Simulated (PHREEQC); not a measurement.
Dissolve 2 mmol/kgw NaAsO2, 1.4 mmol/kgw NaOH and 88 mmol/kgw ZnSO4 at 30 °C. Closed to the air; pH follows from the charge balance.

The numbers come from PHREEQC with the ion-association model, wateq4f.dat.

```json
{
 "pH": "7.80",
 "ionic_strength": "0.173 mol/kgw",
 "total_alkalinity": "3.40 meq/kg"
}
```

```csv
species,molality,activity,log γ
Zn+2,0.0415,0.0140,-0.470
ZnSO4,0.0346,0.0360,0.017
SO4-2,0.0345,0.0105,-0.515
Zn(SO4)2-2,0.00935,0.00297,-0.498
Na+,0.00323,0.00242,-0.125
ZnOH+,0.00189,0.00142,-0.124
H3AsO3,0.00186,0.00194,0.017
Zn(OH)2,0.000684,0.000712,0.017
NaSO4-,0.000175,0.000132,-0.123
H2AsO3-,0.000140,0.000105,-0.124
OH-,1.28e-6,9.18e-7,-0.145
```

No solid was allowed to form. The solution is supersaturated, for example in Zn(OH)2-e, Zn4(OH)6SO4, so a real one may precipitate; this is no full list. Complexes and solids missing from the database can't appear.
